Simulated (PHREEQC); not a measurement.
PHREEQC input (Pitzer model, pitzer.dat):

```
SOLUTION 1
  temp 25
  units mol/kgw
  pH 7 charge
  Cl 0.99
  Na 0.796
  S(6) 0.028
  Li 0.25
END
```

Output:

```
Initial solution 1.

-----------------------------Solution composition------------------------------

	Elements           Molality       Moles

	Cl                9.900e-01   9.900e-01
	Li                2.500e-01   2.500e-01
	Na                7.960e-01   7.960e-01
	S(6)              2.800e-02   2.800e-02

----------------------------Description of solution----------------------------

                                       pH  =   6.925      Charge balance
                                       pe  =   4.000
    Specific Conductance (µS/cm,  25°C)  = 79492
                        Density (g/cm³)  =   1.03511
                               Volume (L)  =   1.02195
                        Activity of water  =   0.965
                 Ionic strength (mol/kgw)  =   1.074e+00
                       Mass of water (kg)  =   1.000e+00
                 Total alkalinity (eq/kg)  =   8.221e-16
                       Temperature (°C)  =  25.00
                  Electrical balance (eq)  =  -1.746e-11
 Percent error, 100*(Cat-|An|)/(Cat+|An|)  =  -0.00
                               Iterations  =  10
                         Gamma iterations  =   4
                      Osmotic coefficient  =   0.94725
                         Density of water  =   0.99704
                                  Total H  = 1.110124e+02
                                  Total O  = 5.561822e+01

----------------------------Distribution of species----------------------------

                                                    MacInnes  MacInnes
                                MacInnes       Log       Log       Log    mole V
   Species          Molality    Activity  Molality  Activity     Gamma  cm³/mol

   OH-             1.654e-07   8.216e-08    -6.782    -7.085    -0.304     -1.99
   H+              1.264e-07   1.189e-07    -6.898    -6.925    -0.026      0.00
   H2O             5.551e+01   9.654e-01     1.744    -0.015     0.000     18.07
Cl            9.900e-01
   Cl-             9.900e-01   5.943e-01    -0.004    -0.226    -0.222     18.98
Li            2.500e-01
   Li+             2.500e-01   2.184e-01    -0.602    -0.661    -0.059     -0.54
Na            7.960e-01
   Na+             7.960e-01   5.826e-01    -0.099    -0.235    -0.136     -0.27
S(6)          2.800e-02
   SO4-2           2.800e-02   1.812e-03    -1.553    -2.742    -1.189     19.43
   HSO4-           3.902e-08   2.053e-08    -7.409    -7.688    -0.279     41.13

------------------------------Saturation indices-------------------------------

  Phase               SI** log IAP   log K(298 K,   1 atm)

  H2O(g)           -1.52     -0.02    1.50  H2O
  Halite           -2.04     -0.46    1.58  NaCl
  Mirabilite       -2.12     -3.36   -1.24  Na2SO4:10H2O
  Thenardite       -2.91     -3.21   -0.30  Na2SO4

**For a gas, SI = log10(fugacity). Fugacity = pressure * phi / 1 atm.
  For ideal gases, phi = 1.
```

This is a speciation only: nothing precipitates in the calculation. Rows of some solids may be left out of the saturation table. The pe isn't typed and stays at its default of 4, so the indices of metals, sulfur and redox gases mean little.
